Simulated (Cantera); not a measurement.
Standard-state values (1 bar) from the NASA 1993 polynomials, evaluated with Cantera. Values are per mole of reaction as written; species without (g) are pure solids or liquids, kept so even where they would boil at 1 bar.

Question: Between 523 and 923 K, where is each reaction favourable under standard conditions?
- FeSO4 + SO2(g) = Fe + 2 SO3(g)
- S + 4 O(g) + Fe = FeSO4
- S + Fe2(SO4)3 = 2 SO2(g) + 2 FeSO4

Answer: 
- FeSO4 + SO2(g) = Fe + 2 SO3(g): ΔG° is 346 kJ at 523 K and 283 kJ at 923 K; it stays positive (K < 1). ΔH° is 423 kJ and ΔS° 151 J/K at 923 K.
- S + 4 O(g) + Fe = FeSO4: ΔG° is -1618 kJ at 523 K and -1375 kJ at 923 K; it stays negative (K > 1). ΔH° is -1938 kJ and ΔS° -610 J/K at 923 K.
- S + Fe2(SO4)3 = 2 SO2(g) + 2 FeSO4: ΔG° is -75 kJ at 523 K and -225 kJ at 923 K; it stays negative (K > 1). ΔH° is 116 kJ and ΔS° 370 J/K at 923 K.
